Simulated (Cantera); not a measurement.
What does this Cantera script print?

```python
import numpy as np
import cantera as ct

gas_names = """
    C CCL CCLF3 CCL2 CCL2F2 CCL3 CCL3F CCL4 CF CF2 CF3 CF4 CH CHCL CHCLF2 CHCL2F CHCL3 CHF3 CH2 CH2CLF
    CH2CL2 CH2F2 CH3 CH3CL CH3F CH4 C2 C2CL2 C2CL4 C2CL6 C2F2 C2F4 C2H C2HCL C2HF C2H2,acetylene
    C2H2,vinylidene C2H3,vinyl C2H4 C2H5 C2H6 C3 C3H3,propargyl C3H4,allene C3H4,propyne C3H4,cyclo-
    C3H5,allyl C3H6,propylene C3H6,cyclo- C3H7,n-propyl C3H7,i-propyl C3H8 C4 C4H2 C4H4,1,3-cyclo-
    C4H6,butadiene C4H6,2-butyne C4H6,cyclo- C4H8,1-butene C4H8,cis2-buten C4H8,tr2-butene
    C4H8,isobutene C4H8,cyclo- C4H9,n-butyl C4H9,i-butyl C4H9,s-butyl C4H9,t-butyl C4H10,isobutane
    C4H10,n-butane C5 C5H6,1,3cyclo- C5H8,cyclo- C5H10,1-pentene C5H10,cyclo- C5H11,pentyl
    C5H11,t-pentyl C5H12,n-pentane C5H12,i-pentane CH3C(CH3)2CH3 C6H2 C6H5,phenyl C6H6 C6H10,cyclo-
    C6H12,1-hexene C6H12,cyclo- C6H13,n-hexyl C7H7,benzyl C7H8 C7H14,1-heptene C7H15,n-heptyl
    C7H16,n-heptane C8H8,styrene C8H10,ethylbenz C8H16,1-octene C8H17,n-octyl C8H18,isooctane
    C8H18,n-octane C9H19,n-nonyl C10H8,naphthale C10H21,n-decyl C12H9,o-bipheny C12H10,bipheny CL CLF
    CLF3 CL2 F F2 H HCL HF H2 H2F2 H3F3 H4F4 H5F5 H6F6 H7F7
""".split()
cond_names = """
    C(gr) C6H6(L) C7H8(L) C8H18(L),n-octa
""".split()


def load(file, names, dense=False):
    # The tables refer to 1 bar. Condensed volumes are neglected.
    table = {s.name: s for s in ct.Species.list_from_file(file)}
    out = []
    for n in names:
        d = dict(table[n].input_data)
        d["thermo"] = dict(d["thermo"], **{"reference-pressure": 1e5})
        if dense:
            d["equation-of-state"] = {"model": "constant-volume", "density": "1e6 g/cm^3"}
        out.append(ct.Species.from_dict(d))
    return out


gas = ct.Solution(thermo="ideal-gas", species=load("nasa_gas.yaml", gas_names))
cond = {s.name: ct.Solution(thermo="fixed-stoichiometry", species=[s], name=s.name)
        for s in load("nasa_condensed.yaml", cond_names, dense=True)}
atoms = {
    'CCl4': {'C': 1, 'CL': 4},
    'F2': {'F': 2},
    'H2': {'H': 2},
}
top_T = {'C(gr)': 4500}  # K; cautious upper limits of use, not melting points


def equilibrate(T, P, feed):
    n = {}
    for name, mol in feed.items():
        for a, k in atoms[name].items():
            n[a] = n.get(a, 0.0) + k * mol
    gas.TPX = T, P, n
    mass = sum(n.values()) * gas.mean_molecular_weight
    gas.equilibrate("TP")
    valid = [c for c in cond.values() if c.min_temp <= T <= top_T.get(c.name, c.max_temp)]
    mix = ct.Mixture([(gas, mass / gas.mean_molecular_weight)] + [(c, 0.0) for c in valid])
    mix.T, mix.P = T, P
    mix.equilibrate("TP", solver="vcs", rtol=1e-11, max_steps=5000)
    return mix


results = []
feed = {'CCl4': 1, 'F2': 0.32, 'H2': 5.5}  # mol
for P in [1, 3.6, 13, 46, 170, 600, 2200, 7700, 28000, 100000]:
    for T in [1400, 1500, 1600, 1700, 1800, 1900, 2000, 2100, 2200, 2300, 2400, 2500, 2600, 2700]:
        mix = equilibrate(T, P, feed)
        results.append((T, P, feed, dict(zip(mix.species_names, mix.species_moles))))

for T, P, feed, n in results:
    print(f"{T:7g} {P:10.4g}  " + (" + ".join(c for c in cond_names if n.get(c, 0) > 1e-12) or "gas only"))
```

Output:

```
   1400          1  C(gr)
   1500          1  C(gr)
   1600          1  C(gr)
   1700          1  C(gr)
   1800          1  C(gr)
   1900          1  C(gr)
   2000          1  C(gr)
   2100          1  C(gr)
   2200          1  C(gr)
   2300          1  C(gr)
   2400          1  C(gr)
   2500          1  gas only
   2600          1  gas only
   2700          1  gas only
   1400        3.6  C(gr)
   1500        3.6  C(gr)
   1600        3.6  C(gr)
   1700        3.6  C(gr)
   1800        3.6  C(gr)
   1900        3.6  C(gr)
   2000        3.6  C(gr)
   2100        3.6  C(gr)
   2200        3.6  C(gr)
   2300        3.6  C(gr)
   2400        3.6  C(gr)
   2500        3.6  C(gr)
   2600        3.6  gas only
   2700        3.6  gas only
   1400         13  C(gr)
   1500         13  C(gr)
   1600         13  C(gr)
   1700         13  C(gr)
   1800         13  C(gr)
   1900         13  C(gr)
   2000         13  C(gr)
   2100         13  C(gr)
   2200         13  C(gr)
   2300         13  C(gr)
   2400         13  C(gr)
   2500         13  C(gr)
   2600         13  C(gr)
   2700         13  gas only
   1400         46  C(gr)
   1500         46  C(gr)
   1600         46  C(gr)
   1700         46  C(gr)
   1800         46  C(gr)
   1900         46  C(gr)
   2000         46  C(gr)
   2100         46  C(gr)
   2200         46  C(gr)
   2300         46  C(gr)
   2400         46  C(gr)
   2500         46  C(gr)
   2600         46  C(gr)
   2700         46  gas only
   1400        170  C(gr)
   1500        170  C(gr)
   1600        170  C(gr)
   1700        170  C(gr)
   1800        170  C(gr)
   1900        170  C(gr)
   2000        170  C(gr)
   2100        170  C(gr)
   2200        170  C(gr)
   2300        170  C(gr)
   2400        170  C(gr)
   2500        170  C(gr)
   2600        170  C(gr)
   2700        170  C(gr)
   1400        600  C(gr)
   1500        600  C(gr)
   1600        600  C(gr)
   1700        600  C(gr)
   1800        600  C(gr)
   1900        600  C(gr)
   2000        600  C(gr)
   2100        600  C(gr)
   2200        600  C(gr)
   2300        600  C(gr)
   2400        600  C(gr)
   2500        600  C(gr)
   2600        600  C(gr)
   2700        600  C(gr)
   1400       2200  C(gr)
   1500       2200  C(gr)
   1600       2200  C(gr)
   1700       2200  C(gr)
   1800       2200  C(gr)
   1900       2200  C(gr)
   2000       2200  C(gr)
   2100       2200  C(gr)
   2200       2200  C(gr)
   2300       2200  C(gr)
   2400       2200  C(gr)
   2500       2200  C(gr)
   2600       2200  C(gr)
   2700       2200  C(gr)
   1400       7700  C(gr)
   1500       7700  C(gr)
   1600       7700  C(gr)
   1700       7700  C(gr)
   1800       7700  C(gr)
   1900       7700  C(gr)
   2000       7700  C(gr)
   2100       7700  C(gr)
   2200       7700  C(gr)
   2300       7700  C(gr)
   2400       7700  C(gr)
   2500       7700  C(gr)
   2600       7700  C(gr)
   2700       7700  C(gr)
   1400    2.8e+04  C(gr)
   1500    2.8e+04  C(gr)
   1600    2.8e+04  C(gr)
   1700    2.8e+04  C(gr)
   1800    2.8e+04  C(gr)
   1900    2.8e+04  C(gr)
   2000    2.8e+04  C(gr)
   2100    2.8e+04  C(gr)
   2200    2.8e+04  C(gr)
   2300    2.8e+04  C(gr)
   2400    2.8e+04  C(gr)
   2500    2.8e+04  C(gr)
   2600    2.8e+04  C(gr)
   2700    2.8e+04  C(gr)
   1400      1e+05  C(gr)
   1500      1e+05  C(gr)
   1600      1e+05  C(gr)
   1700      1e+05  C(gr)
   1800      1e+05  C(gr)
   1900      1e+05  C(gr)
   2000      1e+05  C(gr)
   2100      1e+05  C(gr)
   2200      1e+05  C(gr)
   2300      1e+05  C(gr)
   2400      1e+05  C(gr)
   2500      1e+05  C(gr)
   2600      1e+05  C(gr)
   2700      1e+05  C(gr)
```

Method: chemical equilibrium by Gibbs-energy minimisation in Cantera with the NASA 1993 tables (ideal gas, pure condensed phases).
